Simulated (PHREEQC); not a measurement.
PHREEQC input (ion-association model, wateq4f.dat):

```
SOLUTION 1
  temp 85
  units mol/kgw
  pH 7 charge
  Cl 0.102
  Al 0.034
END
```

Output (species under 1e-12 mol/kgw left out):

```
Initial solution 1.

-----------------------------Solution composition------------------------------

	Elements           Molality       Moles

	Al                3.400e-02   3.400e-02
	Cl                1.020e-01   1.020e-01

----------------------------Description of solution----------------------------

                                       pH  =   2.732      Charge balance
                                       pe  =   4.000
                        Activity of water  =   0.998
                 Ionic strength (mol/kgw)  =   1.994e-01
                       Mass of water (kg)  =   1.000e+00
                 Total alkalinity (eq/kg)  =  -2.195e-14
                       Temperature (°C)  =  85.00
                  Electrical balance (eq)  =  -1.261e-14
 Percent error, 100*(Cat-|An|)/(Cat+|An|)  =  -0.00
                               Iterations  =  13
                                  Total H  = 1.110172e+02
                                  Total O  = 5.550860e+01

----------------------------Distribution of species----------------------------

                                               Log       Log       Log    mole V
   Species          Molality    Activity  Molality  Activity     Gamma  cm³/mol

   H+              2.383e-03   1.853e-03    -2.623    -2.732    -0.109      0.00
   OH-             2.403e-10   1.630e-10    -9.619    -9.788    -0.169     (0)
   H2O             5.551e+01   9.976e-01     1.744    -0.001     0.000     18.60
Al            3.400e-02
   Al+3            3.175e-02   3.302e-03    -1.498    -2.481    -0.983     (0)
   AlOH+2          2.111e-03   5.710e-04    -2.675    -3.243    -0.568     (0)
   Al(OH)2+        1.354e-04   9.767e-05    -3.868    -4.010    -0.142     (0)
   Al(OH)3         1.395e-07   1.461e-07    -6.855    -6.835     0.020     (0)
   Al(OH)4-        1.056e-09   7.417e-10    -8.976    -9.130    -0.153     (0)
Cl            1.020e-01
   Cl-             1.020e-01   6.965e-02    -0.991    -1.157    -0.166     (0)

------------------------------Saturation indices-------------------------------

  Phase               SI** log IAP   log K(358 K,   1 atm)

  Al(OH)3(a)       -1.83      5.71    7.55  Al(OH)3
  Boehmite          0.59      5.71    5.12  AlOOH
  Diaspore          1.86      5.71    3.85  AlOOH
  Gibbsite          0.40      5.71    5.31  Al(OH)3
  H2(g)           -13.46    -16.83   -3.37  H2
  H2O(g)           -0.22     -0.00    0.22  H2O
  O2(g)           -39.49    -42.60   -3.11  O2

**For a gas, SI = log10(fugacity). Fugacity = pressure * phi / 1 atm.
  For ideal gases, phi = 1.
```

This is a speciation only: nothing precipitates in the calculation. Saturation is exceeded, for instance for Boehmite (slow to form), Gibbsite (slow to form); the values hold only as long as no solid forms. At this temperature some constants are extrapolated from 25 °C, and those without enthalpy data are left unchanged. Rows of some solids may be left out of the saturation table. The pe isn't typed and stays at its default of 4, so the indices of metals, sulfur and redox gases mean little. Solids whose constants lack an enthalpy keep their 25 °C log K in the table.
